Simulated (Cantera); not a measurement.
Input: 1 mol SiC, 1.1 mol O₂, 79 mol H₂.

These are equilibrium values from Cantera (NASA tables, ideal gas, pure condensed phases), not measurements of a reactor. Candidate condensed phases: C, C₆H₆, C₇H₈, C₈H₁₈, H₂O, Si, SiC, SiO₂; 123 gas species. Mutual solubility and eutectic melting of coexisting phases are not modelled. The tables hold silica as quartz up to 1696 K and as liquid above; real silica turns to tridymite and cristobalite and melts near 1996 K. The numbers say what is thermodynamically allowed, not how fast it happens.

Stable condensed phases, one row left out:

```
T in °C \ P in Pa
            0.10    0.60     3.6      22     130     770    4600   28000  170000 1000000
   1775        A       A       A       A       A       A       A       A       A       B
   1675        A       A       A       A       A       A       A       A       B       B
   1575        A       A       A       A       A       A       A       B       B       C
   1475        A       A       A       A       A       A       B       B       C       C
   1275        A       A       A       B       B       B       B       C       C       B
   1175        A       A       B       B       B       C       C       C       C       B
   1075        B       B       B       B       C       C       C       D       E       B
    975        B       B       B       C       C       C       D       E       B       B
    875        B       C       C       C       C       E       E       E       B       B
```

A: gas only; B: SiO₂; C: SiC + SiO₂; D: C + SiC + SiO₂; E: C + SiO₂.

Give the row for 1375 °C.

0.10: gas only; 0.60: gas only; 3.6: gas only; 22: gas only; 130: gas only; 770: SiO₂; 4600: SiO₂; 28000: SiC + SiO₂; 170000: SiC + SiO₂; 1000000: SiC + SiO₂.
